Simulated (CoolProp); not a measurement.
A single-stage vapour-compression cycle with the fluid: evaporating at 297.15 K (dew point), condensing at 331.15 K (bubble point), superheat 2 K, subcooling 8 K, compressor efficiency 0.75, no pressure losses. The same conditions are run with several fluids, on thermodynamics alone (safety and materials aside).

Values from CoolProp's reference Helmholtz-energy equation of state of each fluid (R1234ze(E): Thol 2016; c-C4F8 (RC318): Platzer 1990; R125: Lemmon 2005; propyne: Polt 1992; n-pentane: Thol 2019; R404A: Lemmon 2003). The equations of Platzer and Polt are older, rougher fits. Blends and air are pseudo-pure fits.

Task: Rank R1234ze(E), c-C4F8 (RC318), R125, propyne, n-pentane, R404A by cooling COP, highest first.

Result: n-pentane (6.06), propyne (5.96), R1234ze(E) (5.70), c-C4F8 (RC318) (5.53), R404A (4.96), R125 (4.73)

```
fluid           pressure ratio  discharge temperature (K)  refrigerating effect (kJ/kg)  volumetric capacity (kJ/m³)
--------------  --------------  -------------------------  ----------------------------  ---------------------------
R1234ze(E)                2.52                      336.2                           132                         3350
c-C4F8 (RC318)            2.64                      331.1                          76.5                         2060
R125                      2.26                      339.7                          75.6                         6520
propyne                   2.43                      351.1                           407                         4140
n-pentane                 3.08                      331.6                           309                          609
R404A                     2.29                      341.8                           102                         6360
```

The compression ends wet for: c-C4F8 (RC318).
